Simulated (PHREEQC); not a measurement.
PHREEQC input (ion-association model, phreeqc.dat):

```
SOLUTION 1
  temp 35
  units mmol/kgw
  pH 7 charge
  Na 10
  Cl 6.4
END
```

Output (species under 1e-12 mol/kgw left out):

```
Initial solution 1.

-----------------------------Solution composition------------------------------

	Elements           Molality       Moles

	Cl                6.400e-03   6.400e-03
	Na                1.000e-02   1.000e-02

----------------------------Description of solution----------------------------

                                       pH  =  11.190      Charge balance
                                       pe  =   4.000
    Specific Conductance (µS/cm,  35°C)  = 1957
                        Density (g/cm³)  =   0.99445
                               Volume (L)  =   1.00610
                        Activity of water  =   1.000
                 Ionic strength (mol/kgw)  =   1.000e-02
                       Mass of water (kg)  =   1.000e+00
                 Total alkalinity (eq/kg)  =   3.600e-03
                       Temperature (°C)  =  35.00
                  Electrical balance (eq)  =  -2.359e-11
 Percent error, 100*(Cat-|An|)/(Cat+|An|)  =  -0.00
                               Iterations  =   8
                                  Total H  = 1.110160e+02
                                  Total O  = 5.550982e+01

----------------------------Distribution of species----------------------------

                                               Log       Log       Log    mole V
   Species          Molality    Activity  Molality  Activity     Gamma  cm³/mol

   OH-             3.600e-03   3.234e-03    -2.444    -2.490    -0.047     -3.76
   H+              7.087e-12   6.463e-12   -11.150   -11.190    -0.040      0.00
   H2O             5.551e+01   9.997e-01     1.744    -0.000     0.000     18.12
Cl            6.400e-03
   Cl-             6.400e-03   5.754e-03    -2.194    -2.240    -0.046     18.33
Na            1.000e-02
   Na+             1.000e-02   9.017e-03    -2.000    -2.045    -0.045     -0.92

------------------------------Saturation indices-------------------------------

  Phase               SI** log IAP   log K(308 K,   1 atm)

  H2(g)           -30.45    -33.57   -3.12  H2
  H2O(g)           -1.26     -0.00    1.26  H2O
  Halite           -5.86     -4.28    1.58  NaCl
  O2(g)           -19.16    -22.12   -2.96  O2

**For a gas, SI = log10(fugacity). Fugacity = pressure * phi / 1 atm.
  For ideal gases, phi = 1.
```

No solid was allowed to form. Species that the database lacks are ignored. Rows of some solids may be left out of the saturation table. The pe isn't typed and stays at its default of 4, so the indices of metals, sulfur and redox gases mean little. Solids whose constants lack an enthalpy keep their 25 °C log K in the table.
